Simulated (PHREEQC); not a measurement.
PHREEQC input (ion-association model, wateq4f.dat):

```
SOLUTION_MASTER_SPECIES
  Tma  Tma+  0  Tma  74.145  # tetramethylammonium, taken as a free cation
SOLUTION_SPECIES
  Tma+ = Tma+
    -log_k 0
    -gamma 4.0 0
SOLUTION 1
  temp 20
  units mmol/kgw
  pH 7 charge
  K 6.2
  Cl 4.9
  Tma 4.9
END
```

Output (species under 1e-12 mol/kgw left out):

```
Initial solution 1.

-----------------------------Solution composition------------------------------

	Elements           Molality       Moles

	Cl                4.900e-03   4.900e-03
	K                 6.200e-03   6.200e-03
	Tma               4.900e-03   4.900e-03

----------------------------Description of solution----------------------------

                                       pH  =  11.913      Charge balance
                                       pe  =   4.000
                        Activity of water  =   1.000
                 Ionic strength (mol/kgw)  =   1.110e-02
                       Mass of water (kg)  =   1.000e+00
                 Total alkalinity (eq/kg)  =   6.200e-03
                       Temperature (°C)  =  20.00
                  Electrical balance (eq)  =  -4.602e-11
 Percent error, 100*(Cat-|An|)/(Cat+|An|)  =  -0.00
                               Iterations  =   6
                                  Total H  = 1.110186e+02
                                  Total O  = 5.551242e+01

----------------------------Distribution of species----------------------------

                                               Log       Log       Log    mole V
   Species          Molality    Activity  Molality  Activity     Gamma  cm³/mol

   OH-             6.200e-03   5.557e-03    -2.208    -2.255    -0.048     (0)
   H+              1.341e-12   1.221e-12   -11.873   -11.913    -0.041      0.00
   H2O             5.551e+01   9.996e-01     1.744    -0.000     0.000     18.05
Cl            4.900e-03
   Cl-             4.900e-03   4.394e-03    -2.310    -2.357    -0.047     (0)
K             6.200e-03
   K+              6.200e-03   5.559e-03    -2.208    -2.255    -0.047     (0)
Tma           4.900e-03
   Tma+            4.900e-03   4.399e-03    -2.310    -2.357    -0.047     (0)

------------------------------Saturation indices-------------------------------

  Phase               SI** log IAP   log K(293 K,   1 atm)

  H2(g)           -31.83    -34.95   -3.13  H2
  H2O(g)           -1.64     -0.00    1.64  H2O
  O2(g)           -21.26    -24.11   -2.85  O2

**For a gas, SI = log10(fugacity). Fugacity = pressure * phi / 1 atm.
  For ideal gases, phi = 1.
```

Precipitation was switched off in this run. (CH3)4N+ isn't in the database: it is added as a free cation with an ion size of 4 Å. Rows of some solids may be left out of the saturation table. The pe isn't typed and stays at its default of 4, so the indices of metals, sulfur and redox gases mean little.
